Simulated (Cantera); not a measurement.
Input: 1 mol SF6, 0.12 mol H2, 0.9 mol O2, equilibrated at 2200 K and 0.100 bar.

Method: chemical equilibrium by Gibbs-energy minimisation in Cantera with the NASA 1993 tables (ideal gas, pure condensed phases). Candidate condensed phases: H2O, H2SO4, S; 43 gas species. The tables' values for SOF2, SF3 are old estimates; treat these amounts as uncertain. The numbers say what is thermodynamically allowed, not how fast it happens.

Base state: F 0.807, SO2 0.118, HF 0.0360, SOF2 0.0160, SF2 0.0103, O2 0.00649, SO 0.00357, SF3 0.000870 (mole fractions); condensed: gas only.

**Question.** What changes in the equilibrium state with this change: O2 from 0.9 to 0.038 mol?

**Answer.** 
```tsv
species	before	after
F	0.807	0.755
SF2	0.0103	0.157
HF	0.0360	0.0477
SO2	0.118	0.00235
SF	0.000674	0.0110
SF3	0.000870	0.0124
SOF2	0.0160	0.00825
SO3	1.02e-5	6.84e-9
O2	0.00649	7.43e-6
```
The tables' values for SF3, SOF2, S2F2 (SSF2), FS2F (FSSF) are old estimates; treat these amounts as uncertain.

**Question.** What changes in the equilibrium state with this change: temperature from 2200 K to 875 K?

**Answer.** 
```csv
species,before,after
SF6,1.92e-9,0.452
O2,0.00649,0.404
HF,0.0360,0.115
F,0.807,8.39e-6
SO2,0.118,<1e-9
SF2,0.0103,<1e-9
SOF2,0.0160,3.25e-9
SO2F2,0.000409,0.0288
SO,0.00357,<1e-9
SF3,0.000870,<1e-9
O,0.000689,<1e-9
```
